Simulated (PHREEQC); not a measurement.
Make-up at 25 °C: 1.2 mol MgCl2, 0.33 mol MgSO4 and 3.9e-05 mol H4SiO4 per kg of water. Closed to the air; pH follows from the charge balance.

Computed with PHREEQC (Pitzer model, pitzer.dat).

```json
[
 {"quantity": "pH", "before": "5.78", "after": "6.49"},
 {"quantity": "MgOH+ (mol/kgw)", "before": "1.30e-6", "after": "8.21e-7"},
 {"quantity": "SI of Bischofite (MgCl2:6H2O)", "before": "-4.41", "after": "-6.71"},
 {"quantity": "SI of Brucite (Mg(OH)2)", "before": "-5.51", "after": "-5.10"}
]
```

Question: Which change was made?
A) MgCl2 from 1.2 to 0.24 mol/kgw
B) H4SiO4 from 3.9e-05 to 3.9e-06 mol/kgw
C) H4SiO4 from 3.9e-05 to 5.85e-05 mol/kgw
D) MgSO4 left out
E) H4SiO4 left out

Answer: A, MgCl2 from 1.2 to 0.24 mol/kgw

Precipitation was switched off in this run. In brines, pH and single-ion activities rest on the MacInnes convention.
